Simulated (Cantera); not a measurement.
Standard-state values (1 bar) from the NASA 1993 polynomials, evaluated with Cantera. Values are per mole of reaction as written; species without (g) are pure solids or liquids, kept so even where they would boil at 1 bar. NbO: taken at fixed stoichiometry.

3 NbO₂(g) ⇌ NbO + Nb₂O₅, with ΔH° = -1719.1 kJ and ΔS° = -635.1 J/K at 300 K.

Problem. How far is the shortcut ΔG° ≈ ΔH°(300 K) − T·ΔS°(300 K) from the full temperature-dependent value at 1175, 1325, 1475, 1625, 1775, 1925 K?

Solution. 
```json
[
 {"T (K)": "1175", "shortcut (kJ)": "-972.9", "full (kJ)": "-1008.6", "difference (kJ)": "35.7", "difference in log10 K": "-1.59", "condensed phases": "NbO(s), Nb₂O₅(s)"},
 {"T (K)": "1325", "shortcut (kJ)": "-877.6", "full (kJ)": "-924.6", "difference (kJ)": "46.9", "difference in log10 K": "-1.85", "condensed phases": "NbO(s), Nb₂O₅(s)"},
 {"T (K)": "1475", "shortcut (kJ)": "-782.4", "full (kJ)": "-841.6", "difference (kJ)": "59.2", "difference in log10 K": "-2.10", "condensed phases": "NbO(s), Nb₂O₅(s)"},
 {"T (K)": "1625", "shortcut (kJ)": "-687.1", "full (kJ)": "-759.6", "difference (kJ)": "72.5", "difference in log10 K": "-2.33", "condensed phases": "NbO(s), Nb₂O₅(s)"},
 {"T (K)": "1775", "shortcut (kJ)": "-591.9", "full (kJ)": "-678.6", "difference (kJ)": "86.8", "difference in log10 K": "-2.55", "condensed phases": "NbO(s), Nb₂O₅(s)"},
 {"T (K)": "1925", "shortcut (kJ)": "-496.6", "full (kJ)": "-607.0", "difference (kJ)": "110.4", "difference in log10 K": "-2.99", "condensed phases": "NbO(s), Nb₂O₅(l)"}
]
```
The shortcut ignores heat capacities and the phase changes listed.
